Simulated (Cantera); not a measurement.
A perfectly stirred reactor is fed with C2H4 : O2 : N2 = 0.0049 : 0.004 : 1 (molar parts), at 170000 Pa; it is held at 1473 K, and followed from long to short residence time.

Computed with Cantera and GRI-Mech 3.0 (53 species, 325 reactions). GRI-Mech 3.0 was tuned for natural gas; its chemistry of ethylene as a main component is partial and can be far from experiment.

### Question
Predict: x(C2H4) at τ = 12.0 s; x(O2) at τ = 12.0 s; x(CO2) at τ = 12.0 s; x(H2) at τ = 12.0 s; x(C2H2) at τ = 12.0 s; x(C2H4) at τ = 56.0 ms; x(O2) at τ = 56.0 ms; x(CO2) at τ = 56.0 ms; x(H2) at τ = 56.0 ms; x(C2H2) at τ = 56.0 ms.

### Answer
```json
{
  "x(C2H4) at τ = 12.0 s": "1.74e-5",
  "x(O2) at τ = 12.0 s": "2.74e-5",
  "x(CO2) at τ = 12.0 s": "0.000823",
  "x(H2) at τ = 12.0 s": "0.00392",
  "x(C2H2) at τ = 12.0 s": "0.00233",
  "x(C2H4) at τ = 56.0 ms": "0.000206",
  "x(O2) at τ = 56.0 ms": "0.000337",
  "x(CO2) at τ = 56.0 ms": "0.000522",
  "x(H2) at τ = 56.0 ms": "0.00342",
  "x(C2H2) at τ = 56.0 ms": "0.00254"
}
```
